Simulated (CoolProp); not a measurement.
The fluid at 488.68 K and 0.321 MPa expands adiabatically to 0.0336 MPa with isentropic efficiency 0.85. The same conditions are run with several fluids, on thermodynamics alone (safety and materials aside).

Values from CoolProp's reference Helmholtz-energy equation of state of each fluid (acetone: Lemmon 2006; R125: Lemmon 2005; dimethyl carbonate: Zhou 2011; sulfur dioxide: Gao 2016; R152A: Outcalt 1996).

```tsv
fluid	work (kJ/kg)	final temperature (K)	final density (kg/m³)
acetone	120	415.6	…
R125	…	428.1	1.13
dimethyl carbonate	…	…	…
sulfur dioxide	…	…	0.757
R152A	106	409.2	…
```

What belongs in the gaps?


- acetone, final density (kg/m³): 0.568
- R125, work (kJ/kg): 59.9
- dimethyl carbonate, work (kJ/kg): 79.6
- dimethyl carbonate, final temperature (K): 435.8
- dimethyl carbonate, final density (kg/m³): 0.840
- sulfur dioxide, work (kJ/kg): 98.4
- sulfur dioxide, final temperature (K): 343.0
- R152A, final density (kg/m³): 0.654
